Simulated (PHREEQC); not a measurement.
PHREEQC input (ion-association model, wateq4f.dat):

```
SOLUTION_MASTER_SPECIES
  An  An-  0  An  62.0  # stands for a non-complexing anion
SOLUTION_SPECIES
  An- = An-
    -log_k 0
    -gamma 3.0 0
PHASES
  Fix_H+
    H+ = H+
    -log_k 0
SOLUTION 1
  temp 25
  units mmol/kgw
  pH 7 charge
  S(6) 0.58
  Cu(2) 0.58
  Na 300
  An 300
END
SELECTED_OUTPUT 1
  -reset false
  -pH true
  -pe true
  -ionic_strength true
  -water true
  -totals Cu Na S Cu(1) Cu(2) S(-2) S(6)
  -molalities Hfo_wOH Hfo_wOH2+ Hfo_wO- Hfo_sOH Hfo_sOH2+ Hfo_sO- Hfo_wSO4- Hfo_wOHSO4-2 Hfo_sOCu+ Hfo_wOCu+
  -saturation_indices Tenorite Brochantite Antlerite Mirabilite Chalcanthite
USER_PUNCH 1
  -headings sigma psi
  10 PUNCH EDL("sigma", "Hfo"), EDL("psi", "Hfo")
PRINT
  -reset false
USE solution 1
SURFACE 1
  Hfo_wOH 0.000359551 600 0.16
  Hfo_sOH 8.98876e-06
EQUILIBRIUM_PHASES 1
  Fix_H+ -4 HAn 10
    -force_equality true
  O2(g) -0.68 10
END
# ... the last block is repeated for the other 12 points of pH, with NaOH or the acid as the point needs
```

Selected output (columns that matter, 13 of 13 rows; pH added in front):

```
pH	mu	Cu	Na	S	m_Hfo_wOH	m_Hfo_wOH2+	m_Hfo_wO-	si_Tenorite	si_Brochantite	si_Antlerite	si_Mirabilite	si_Chalcanthite	sigma	psi
4	0.30216	0.00057557	0.3	0.00049084	4.6617e-06	0.00026483	1.8799e-09	-3.4048	-10.541	-7.702	-4.3103	-5.2159	0.1834	0.090839
4.5	0.30203	0.00056387	0.3	0.00049564	1.349e-05	0.00025328	1.646e-08	-2.4137	-7.5719	-5.7238	-4.3052	-5.2198	0.17912	0.089705
5	0.30185	0.00051212	0.3	0.00050728	3.1532e-05	0.00019612	1.1614e-07	-1.4557	-4.7292	-3.8391	-4.2945	-5.2511	0.17469	0.088511
5.5	0.30157	0.00039066	0.30008	0.00052352	4.3461e-05	7.8683e-05	5.4994e-07	-0.5742	-2.1888	-2.1801	-4.2799	-5.3552	0.18248	0.09064
6	0.3015	0.00030616	0.30026	0.00053496	3.3032e-05	1.4952e-05	1.6718e-06	0.3138	0.373	-0.5064	-4.2696	-5.4575	0.20649	0.096675
6.5	0.30146	0.0002729	0.30035	0.00054326	1.8757e-05	2.0936e-06	3.8497e-06	1.219	3.0006	1.2161	-4.2624	-5.5453	0.23505	0.10307
7	0.30138	0.00026302	0.30053	0.0005501	1.2277e-05	3.836e-07	9.0007e-06	1.9702	5.0112	2.4754	-4.2561	-5.7883	0.25031	0.1062
7.5	0.3013	0.00027343	0.30077	0.0005562	1.2465e-05	1.3925e-07	2.5564e-05	2.3954	5.717	2.7561	-4.2502	-6.358	0.23489	0.10305
8	0.30131	0.00030468	0.30093	0.00056749	1.5603e-05	8.5788e-08	6.5012e-05	2.5575	5.3745	2.2514	-4.241	-7.187	0.18634	0.091679
8.5	0.30135	0.000341	0.30103	0.0005768	1.7376e-05	6.353e-08	0.00010888	2.6243	4.6487	1.4589	-4.2337	-8.1132	0.1244	0.072583
9	0.3014	0.00036902	0.3011	0.00057948	1.7656e-05	5.1268e-08	0.0001393	2.6611	3.7977	0.5711	-4.2315	-9.0745	0.071024	0.048925
9.5	0.30145	0.00038949	0.30117	0.00057993	1.7476e-05	4.3621e-08	0.0001604	2.6849	2.8931	-0.3573	-4.2311	-10.05	0.030129	0.023234
10	0.30157	0.00040636	0.30131	0.00057999	1.7153e-05	3.794e-08	0.00017765	2.7031	1.9661	-1.3026	-4.2308	-11.032	-0.0040649	-0.0032397
```

Along this series the solution becomes supersaturated in solids that the run did not let form, among them Tenorite, Brochantite, Antlerite. Species that the database lacks are ignored. The database's constant for dissolved Cu(OH)2 is higher than later reviews accept.
